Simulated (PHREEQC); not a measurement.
Predominance of Ag at 25 °C: total Ag 0.001 mol/kgw, in an inert sodium salt; pH is set by adding NaOH or an inert acid, and the ionic strength runs from 0.0050 to 0.14 mol/kgw over the map. No CO2 enters from the air. The second axis is pe, inside the stability field of water, with full redox equilibrium. Solids allowed: Ag2O, AgMetal. Others were left out.  Each point names the form that holds most of the Ag.

Computed with PHREEQC (ion-association model, wateq4f.dat).

Problem. Which form predominates at each of these points? (1) pH 7, pe 6 (Eh 0.35 V); (2) pH 2, pe 14 (Eh 0.83 V); (3) pH 8, pe 6 (Eh 0.35 V); (4) pH 1, pe 12 (Eh 0.71 V).

Solution. (1) AgMetal (solid); (2) Ag+; (3) AgMetal (solid); (4) Ag+.

Phases and species missing from the database can't appear, and slow reactions may keep a real system off this map.
